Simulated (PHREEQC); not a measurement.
Part of a PHREEQC output (ion-association model, phreeqc.dat) (species under 1e-09 mol/kgw left out):

```
Initial solution 1.

-----------------------------Solution composition------------------------------

	Elements           Molality       Moles

	C(4)              2.400e-05   2.400e-05
	K                 7.800e-02   7.800e-02
	N(5)              7.800e-02   7.800e-02
	S(6)              6.900e-01   6.900e-01

----------------------------Description of solution----------------------------

                                       pH  =   0.252      Charge balance
                                       pe  =   4.000
    Specific Conductance (µS/cm,  25°C)  = 201146
                        Density (g/cm³)  =   1.04111
                               Volume (L)  =   1.03309
                        Activity of water  =   0.973
                 Ionic strength (mol/kgw)  =   8.779e-01
                       Mass of water (kg)  =   1.000e+00
                 Total alkalinity (eq/kg)  =  -1.380e+00
                       Total CO2 (mol/kg)  =   2.400e-05
                       Temperature (°C)  =  25.00
                  Electrical balance (eq)  =  -2.988e-13
 Percent error, 100*(Cat-|An|)/(Cat+|An|)  =  -0.00
                               Iterations  =  10
                                  Total H  = 1.123924e+02
                                  Total O  = 5.850026e+01

----------------------------Distribution of species----------------------------

                                               Log       Log       Log    mole V
   Species          Molality    Activity  Molality  Activity     Gamma  cm³/mol

   H+              7.492e-01   5.596e-01    -0.125    -0.252    -0.127      0.00
   H2O             5.551e+01   9.730e-01     1.744    -0.012     0.000     18.07
C(4)          2.400e-05
   CO2             2.400e-05   2.938e-05    -4.620    -4.532     0.088     34.43
K             7.800e-02
   K+              7.374e-02   4.476e-02    -1.132    -1.349    -0.217      9.78
   KSO4-           4.256e-03   2.815e-03    -2.371    -2.551    -0.180     34.96
N(5)          7.800e-02
   NO3-            7.800e-02   4.402e-02    -1.108    -1.356    -0.248     30.42
S(6)          6.900e-01
   HSO4-           6.308e-01   4.870e-01    -0.200    -0.312    -0.112     41.06
   SO4-2           5.494e-02   8.951e-03    -1.260    -2.048    -0.788     17.93
   KSO4-           4.256e-03   2.815e-03    -2.371    -2.551    -0.180     34.96

------------------------------Saturation indices-------------------------------

  Phase               SI** log IAP   log K(298 K,   1 atm)

  CO2(g)           -3.06     -4.53   -1.47  CO2
  H2(g)            -8.55    -11.65   -3.10  H2
  H2O(g)           -1.51     -0.01    1.50  H2O
  O2(g)           -66.20    -69.10   -2.89  O2

**For a gas, SI = log10(fugacity). Fugacity = pressure * phi / 1 atm.
  For ideal gases, phi = 1.
```

Question: What share of the S does its main species hold, and what mean charge does dissolved S carry?

Answer: HSO4- holds 91 % of the S; over all its species the charge per S is -1.08.

This is a speciation only: nothing precipitates in the calculation. The ionic strength is past about 0.7 mol/kgw, beyond the range of this activity model, so the values are rough. Rows of some solids may be left out of the saturation table. The pe isn't typed and stays at its default of 4, so the indices of metals, sulfur and redox gases mean little.
